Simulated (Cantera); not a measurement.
A Cantera script and what it prints.

```python
import numpy as np
import cantera as ct

gas_names = """
    F FO FO2 F2 F2O FS2F,fluorodisu O O2 O3 S SF SF2 SF3 SF4 SF5 SF6 SO SOF2 SO2 SO2F2 SO3 S2
    S2F2,thiothiony S2O S8
""".split()
cond_names = """
    S(cr1) S(cr2) S(L)
""".split()


# ... load() reads the species with a 1 bar reference pressure and builds the phases ...
atoms = {
    'SF6': {'S': 1, 'F': 6},
    'O2': {'O': 2},
}
top_T = {}  # K; cautious upper limits of use, not melting points


# ... equilibrate(T, P, feed) seeds the gas with the atoms and calls Mixture.equilibrate('TP', solver="vcs", rtol=1e-11, max_steps=5000) ...
results = []
feed = {'SF6': 1, 'O2': 4}  # mol
P = 170  # Pa
for T in [1348, 1398, 1448, 1498, 1548, 1598, 1648, 1698]:
    mix = equilibrate(T, P, feed)
    results.append((T, P, feed, dict(zip(mix.species_names, mix.species_moles))))

top = {s: max(r[3][s] / sum(r[3][g] for g in gas_names) for r in results) for s in gas_names}
cols = sorted((s for s in top if top[s] > 1e-05), key=lambda s: -top[s])[:7]
seen = [c for c in cond_names if any(r[3].get(c, 0) > 1e-12 for r in results)]
print("log10 of partial pressures in bar; condensed amounts in mol")
print(f"{'T/K':>10s}" + "".join(f"{s[:9]:>10s}" for s in cols + seen))
for T, P, feed, n in results:
    ng = sum(n[g] for g in gas_names)
    print(f"{T:10.4g}" + "".join(f"{np.log10(max(n[s] / ng * P / 1e5, 1e-99)):10.3f}" for s in cols)
          + "".join(f"{n.get(c, 0):10.4g}" for c in seen))
```

Result:

```
log10 of partial pressures in bar; condensed amounts in mol
       T/K         F        O2     SO2F2       SO2      SOF2       SF6       SF4
      1348    -3.082    -3.183    -3.699    -6.569    -5.274    -5.206    -5.524
      1398    -3.073    -3.192    -3.705    -5.731    -4.981    -6.258    -5.737
      1448    -3.069    -3.196    -3.746    -4.979    -4.746    -7.290    -5.980
      1498    -3.054    -3.211    -3.872    -4.386    -4.609    -8.286    -6.262
      1548    -3.028    -3.241    -4.157    -4.024    -4.641    -9.323    -6.655
      1598    -3.007    -3.269    -4.607    -3.860    -4.853   -10.491    -7.212
      1648    -2.997    -3.284    -5.144    -3.800    -5.173   -11.754    -7.882
      1698    -2.994    -3.289    -5.696    -3.781    -5.526   -13.019    -8.579
```

These are equilibrium values from Cantera (NASA tables, ideal gas, pure condensed phases), not measurements of a reactor. The tables' values for SOF2, SF3 are old estimates; treat these amounts as uncertain.
